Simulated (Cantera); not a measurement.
# Stirred combustor or abatement burner

A perfectly stirred reactor is fed with 3.38 % C2H4, 20.3 % O2, 76.4 % N2, equivalence ratio 0.50, at 14.0 bar; it is adiabatic with a 725 K inlet, and is followed from long to short residence time, starting on the burning branch (τ in s: 0.062, 0.024, 0.0092, 0.0035, 0.0014, 0.00052, 0.0002, 7.7e-05, 3e-05, 1.1e-05).

Detailed kinetics in Cantera: GRI-Mech 3.0 (53 species, 325 reactions). GRI-Mech 3.0 was tuned for natural gas; its chemistry of ethylene as a main component is partial and can be far from experiment. The pressure lies above the range GRI-Mech 3.0 was tuned for (to about 10 atm).

```json
[
 {"τ (s)": "0.062", "T (K)": "1945", "x C2H4": "1.23e-6", "x O2": "0.101", "x NO": "0.000160", "x CH2CO": "6.04e-7", "x CH2": "1.61e-9", "x O": "4.25e-5", "x C2H2": "7.46e-7"},
 {"τ (s)": "0.024", "T (K)": "1945", "x C2H4": "2.91e-6", "x O2": "0.101", "x NO": "7.81e-5", "x CH2CO": "1.48e-6", "x CH2": "4.08e-9", "x O": "5.01e-5", "x C2H2": "1.65e-6"},
 {"τ (s)": "0.0092", "T (K)": "1943", "x C2H4": "6.44e-6", "x O2": "0.101", "x NO": "4.42e-5", "x CH2CO": "3.49e-6", "x CH2": "1.03e-8", "x O": "6.74e-5", "x C2H2": "3.24e-6"},
 {"τ (s)": "0.0035", "T (K)": "1939", "x C2H4": "1.32e-5", "x O2": "0.101", "x NO": "3.02e-5", "x CH2CO": "7.85e-6", "x CH2": "2.56e-8", "x O": "0.000104", "x C2H2": "5.54e-6"},
 {"τ (s)": "0.0014", "T (K)": "1933", "x C2H4": "2.48e-5", "x O2": "0.102", "x NO": "2.40e-5", "x CH2CO": "1.61e-5", "x CH2": "6.00e-8", "x O": "0.000169", "x C2H2": "8.32e-6"},
 {"τ (s)": "0.00052", "T (K)": "1920", "x C2H4": "4.75e-5", "x O2": "0.102", "x NO": "1.95e-5", "x CH2CO": "3.40e-5", "x CH2": "1.49e-7", "x O": "0.000295", "x C2H2": "1.20e-5"},
 {"τ (s)": "0.00020", "T (K)": "1898", "x C2H4": "8.89e-5", "x O2": "0.103", "x NO": "1.46e-5", "x CH2CO": "6.85e-5", "x CH2": "3.54e-7", "x O": "0.000495", "x C2H2": "1.66e-5"},
 {"τ (s)": "7.7e-5", "T (K)": "1855", "x C2H4": "0.000177", "x O2": "0.106", "x NO": "9.08e-6", "x CH2CO": "0.000140", "x CH2": "8.36e-7", "x O": "0.000768", "x C2H2": "2.33e-5"},
 {"τ (s)": "3.0e-5", "T (K)": "1764", "x C2H4": "0.000451", "x O2": "0.111", "x NO": "3.58e-6", "x CH2CO": "0.000336", "x CH2": "1.90e-6", "x O": "0.000900", "x C2H2": "3.77e-5"},
 {"τ (s)": "1.1e-5", "T (K)": "725", "x C2H4": "0.0338", "x O2": "0.203", "x NO": "<1e-12", "x CH2CO": "<1e-12", "x CH2": "<1e-12", "x O": "<1e-12", "x C2H2": "<1e-12"}
]
```
x: mole fraction; the columns are a selection and need not sum to one.
